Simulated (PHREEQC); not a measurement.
Predominance of Mn at 25 °C: total Mn 7e-06 mol/kgw, Cl 0.00011, in an inert sodium salt; pH is set by adding NaOH or an inert acid, and the ionic strength runs from 0.010 to 0.54 mol/kgw over the map. No CO2 enters from the air. The second axis is log10 of total C(4) in mol/kgw; Mn is present as Mn(2), closed to oxygen. Solids allowed: Rhodochrosite, Pyrochroite. Others were left out.  Each point names the form that holds most of the Mn.

The numbers come from PHREEQC with the ion-association model, wateq4f.dat.

### Question
At log total C(4) = -1, how does the predominant form change with pH (grid from 4 to 13, step 0.56)?

### Answer
Mn+2 at pH 4 to 5.69; MnHCO3+ at pH 6.25 to 6.81; Rhodochrosite (solid) at pH 7.38 to 11.88; Pyrochroite (solid) at pH 12.44 to 13.

### Question
At log total C(4) = -3.5, how does the predominant form change with pH (grid from 4 to 13, step 0.56)?

### Answer
Mn+2 at pH 4 to 7.94; Rhodochrosite (solid) at pH 8.5 to 10.75; Pyrochroite (solid) at pH 11.31 to 13.

Phases and species missing from the database can't appear, and slow reactions may keep a real system off this map.
